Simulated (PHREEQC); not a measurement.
Spent oxide etchant

Make-up at 25 °C: 27 mmol/kgw NH4HF2, 3.3 mmol/kgw (NH4)2SiF6 and 58 mmol/kgw H2SO4. Closed to the air; pH follows from the charge balance.

All values are PHREEQC results (ion-association model, wateq4f.dat), not measurements.

Question: Give the saturation index SI = log(IAP/K) of SiO2(a) (SiO2), Chalcedony (SiO2), Quartz (SiO2), before anything precipitates. Which could form?

Answer: SiO2(a) -5.91; Chalcedony -5.07; Quartz -4.64. All of them are undersaturated. (pH 1.36.)

wateq4f.dat counts part of the HF as a dimer, H2F2, which phreeqc.dat doesn't know; its constant is uncertain. SiF6-2 is the database's only silicon fluoride.

A positive SI says that a solid can form, not how fast.
